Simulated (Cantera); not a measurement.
Predominance diagram of Al at 1575 K against the partial pressures of O2 and N2 (log10, bar). Cantera with NASA thermochemical tables; ideal gases at 1 bar, condensed phases pure. Candidates: Al(l), AlN(s), Al2O3(s). Only these pure phases compete in this equilibrium. 

Question: Which phase is stable at these pairs, and which metal-bearing vapour leads over it? (-11.6, 0); (-11.6, -4.3); (-21.2, 0); (-21.2, -4.3); (-9.6, -3.7); (-21.2, -6.2); (-27, -4.9)

Answer: 
```csv
log p(O2),log p(N2),phase,chief vapour,log p (bar)
-11.6,0,Al2O3(s),AlO,-14.8
-11.6,-4.3,Al2O3(s),AlO,-14.8
-21.2,0,AlN(s),Al,-9.2
-21.2,-4.3,Al2O3(s),Al,-7.9
-9.6,-3.7,Al2O3(s),AlO,-15.3
-21.2,-6.2,Al2O3(s),Al,-7.9
-27,-4.9,AlN(s),Al,-6.7
```
